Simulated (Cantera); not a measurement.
Cantera with NASA thermochemical tables; ideal gases at 1 bar, condensed phases pure. Values are per mole of reaction as written; species without (g) are pure solids or liquids, kept so even where they would boil at 1 bar. VO: taken at fixed stoichiometry.

2 OH(g) + V = H₂O(g) + VO

```csv
T (K),ΔH° (kJ),ΔS° (J/K),ΔG° (kJ),log10 K,condensed phases
300,…,…,…,…,"V(s), VO(s)"
2625,-702.5,-139.5,-336.3,6.69,"V(l), VO(l)"
2650,…,…,…,…,"V(l), VO(l)"
2675,…,…,…,…,"V(l), VO(l)"
2700,…,…,…,…,"V(l), VO(l)"
2725,-702.6,-139.5,-322.3,6.18,"V(l), VO(l)"
2750,-702.6,-139.5,-318.8,6.06,"V(l), VO(l)"
2775,-702.6,-139.6,-315.4,5.94,"V(l), VO(l)"
```

Problem. What belongs in the gaps?

Solution. 
- 300, ΔH° (kJ): -752.3
- 300, ΔS° (J/K): -168.5
- 300, ΔG° (kJ): -701.7
- 300, log10 K: 122.18
- 2650, ΔH° (kJ): -702.5
- 2650, ΔS° (J/K): -139.5
- 2650, ΔG° (kJ): -332.8
- 2650, log10 K: 6.56
- 2675, ΔH° (kJ): -702.5
- 2675, ΔS° (J/K): -139.5
- 2675, ΔG° (kJ): -329.3
- 2675, log10 K: 6.43
- 2700, ΔH° (kJ): -702.6
- 2700, ΔS° (J/K): -139.5
- 2700, ΔG° (kJ): -325.8
- 2700, log10 K: 6.30
